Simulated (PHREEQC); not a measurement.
PHREEQC input (ion-association model, phreeqc.dat):

```
SOLUTION 1
  temp 35
  units mmol/kgw
  pH 7 charge
  N(-3) 2.9
  Si 9.7
  Na 19.64
  C(4) 0.12
END
```

Output (species under 1e-10 mol/kgw left out):

```
Initial solution 1.

-----------------------------Solution composition------------------------------

	Elements           Molality       Moles

	C(4)              1.200e-04   1.200e-04
	N(-3)             2.900e-03   2.900e-03
	Na                1.964e-02   1.964e-02
	Si                9.700e-03   9.700e-03

----------------------------Description of solution----------------------------

                                       pH  =  11.579      Charge balance
                                       pe  =   4.000
    Specific Conductance (µS/cm,  35°C)  = 3151
                        Density (g/cm³)  =   0.99533
                               Volume (L)  =   1.00629
                        Activity of water  =   0.999
                 Ionic strength (mol/kgw)  =   2.034e-02
                       Mass of water (kg)  =   1.000e+00
                 Total alkalinity (eq/kg)  =   2.254e-02
                       Total CO2 (mol/kg)  =   1.200e-04
                       Temperature (°C)  =  35.00
                  Electrical balance (eq)  =  -1.735e-17
 Percent error, 100*(Cat-|An|)/(Cat+|An|)  =  -0.00
                               Iterations  =   9
                                  Total H  = 1.110589e+02
                                  Total O  = 5.555455e+01

----------------------------Distribution of species----------------------------

                                               Log       Log       Log    mole V
   Species          Molality    Activity  Molality  Activity     Gamma  cm³/mol

   OH-             9.173e-03   7.924e-03    -2.037    -2.101    -0.064     -3.71
   H2O             5.551e+01   9.993e-01     1.744    -0.000     0.000     18.12
C(4)          1.200e-04
   CO3-2           8.709e-05   5.056e-05    -4.060    -4.296    -0.236     -4.41
   NaCO3-          3.016e-05   2.617e-05    -4.521    -4.582    -0.062     -0.14
   HCO3-           2.730e-06   2.383e-06    -5.564    -5.623    -0.059     25.42
   NaHCO3          2.155e-08   2.165e-08    -7.667    -7.665     0.002      1.80
N(-3)         2.900e-03
   NH3             2.892e-03   2.906e-03    -2.539    -2.537     0.002     24.72
   NH4+            7.915e-06   6.795e-06    -5.102    -5.168    -0.066     18.28
Na            1.964e-02
   Na+             1.961e-02   1.706e-02    -1.708    -1.768    -0.060     -0.87
   NaCO3-          3.016e-05   2.617e-05    -4.521    -4.582    -0.062     -0.14
   NaHCO3          2.155e-08   2.165e-08    -7.667    -7.665     0.002      1.80
Si            9.700e-03
   H3SiO4-         8.963e-03   7.765e-03    -2.048    -2.110    -0.062     28.24
   H2SiO4-2        6.373e-04   3.700e-04    -3.196    -3.432    -0.236     (0)
   H4SiO4          9.974e-05   1.002e-04    -4.001    -3.999     0.002     51.34

------------------------------Saturation indices-------------------------------

  Phase               SI** log IAP   log K(308 K,   1 atm)

  Chalcedony       -0.56     -4.00   -3.44  SiO2
  CO2(g)           -9.31    -10.89   -1.58  CO2
  H2(g)           -31.23    -34.35   -3.12  H2
  H2O(g)           -1.26     -0.00    1.26  H2O
  NH3(g)           -4.13     -2.54    1.60  NH3
  O2(g)           -17.60    -20.56   -2.96  O2
  Quartz           -0.16     -4.00   -3.84  SiO2
  SiO2(a)          -1.37     -4.00   -2.63  SiO2

**For a gas, SI = log10(fugacity). Fugacity = pressure * phi / 1 atm.
  For ideal gases, phi = 1.
```

No solid was allowed to form. Rows of some solids may be left out of the saturation table. The pe isn't typed and stays at its default of 4, so the indices of metals, sulfur and redox gases mean little. The printed conductance leaves out ions that have no diffusion coefficient in the database. Solids whose constants lack an enthalpy keep their 25 °C log K in the table.
